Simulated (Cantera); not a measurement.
## Dilute partial oxidation

An isothermal, constant-pressure homogeneous reactor starts with 1.36 % C2H6, 1.46 % O2, 97.2 % N2, equivalence ratio 3.3, at 1398 K and 750 Torr.

Model: GRI-Mech 3.0 (53 species, 325 reactions), integrated in Cantera.

```
t (s)      x C2H6      x O2   x CH2CO       x O     x CH3
--------  -------  --------  --------  --------  --------
0.000100   0.0128    0.0145   1.33e-6   5.72e-7  0.000174
0.000516  0.00453    0.0122  0.000331   2.61e-6  0.000271
0.00266   8.12e-5   0.00243  0.000185   4.75e-7   8.81e-5
0.0137    1.84e-5  0.000604   4.22e-5   2.72e-8   2.29e-5
0.0707    3.78e-6  0.000132   1.02e-5   1.61e-9   6.41e-6
0.365     6.50e-7   1.70e-5   1.38e-6  6.52e-11   2.01e-6
1.88      3.34e-7   1.17e-7   4.22e-7    <1e-12   1.37e-6
9.70      2.82e-7    <1e-12   3.73e-7    <1e-12   1.26e-6
50.0      1.89e-7    <1e-12   3.15e-7    <1e-12   1.02e-6
```
x: mole fraction; the columns are a selection and need not sum to one.

Equilibrium at this temperature and pressure: C2H6 <1e-12, O2 <1e-12, CH2CO <1e-12, O <1e-12, CH3 7.74e-12 (gas phase only).
